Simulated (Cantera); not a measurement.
Feed: 1 mol SF6, 2.1 mol H2O, 5.5 mol O2, at 1075 K and 25500 Torr.

These are equilibrium values from Cantera (NASA tables, ideal gas, pure condensed phases), not measurements of a reactor. Candidate condensed phases: H2O, H2SO4, S; 43 gas species. The ideal-gas law is rough above about 30 bar. Rates play no part.

Base state: O2 0.515, HF 0.392, SO2F2 0.0841, SO3 0.00703, SO2 0.00211, HSO3F 0.000162, H2F2 0.000161, H2O 3.57e-5 (mole fractions); condensed: gas only.

Problem. What changes in the equilibrium state with this change: H2O from 2.1 to 0.16 mol?

Solution. 
| species | before | after |
|---|---|---|
| O2 | 0.515 | 0.806 |
| SF6 | <1e-9 | 0.135 |
| HF | 0.392 | 0.0469 |
| SO2F2 | 0.0841 | 0.0117 |
| SO3 | 0.00703 | <1e-9 |
| SO2 | 0.00211 | <1e-9 |
